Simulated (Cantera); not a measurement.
An isothermal, constant-pressure homogeneous reactor starts with 42.1 % CH₄, 13.9 % CO₂, 41.7 % H₂, 2.32 % N₂, at 1500 K and 0.132 atm.

Computed with Cantera and GRI-Mech 3.0 (53 species, 325 reactions). GRI-Mech 3.0 stops at C3 and has no aromatics, soot or wall deposition, so with more carbon than oxygen in the feed, carbon stays in small species such as C2H2 where larger ones or solid carbon would form.

Q: Predict: x(CH₄) at 50.0 s; x(CO₂) at 50.0 s; x(H₂) at 50.0 s; x(CO) at 50.0 s; x(HCO) at 50.0 s; x(H₂O) at 50.0 s; x(CH₂) at 50.0 s.

A: 
```json
{
  "x(CH₄) at 50.0 s": "0.0261 (gas-phase equilibrium 0.0182)",
  "x(CO₂) at 50.0 s": "0.00337 (gas-phase equilibrium 2.66e-8)",
  "x(H₂) at 50.0 s": "0.665 (gas-phase equilibrium 0.702)",
  "x(CO) at 50.0 s": "0.144 (gas-phase equilibrium 0.182)",
  "x(HCO) at 50.0 s": "1.22e-9 (gas-phase equilibrium 1.59e-9)",
  "x(H₂O) at 50.0 s": "0.0398 (gas-phase equilibrium 2.65e-7)",
  "x(CH₂) at 50.0 s": "2.30e-9 (gas-phase equilibrium 1.02e-9)"
}
```
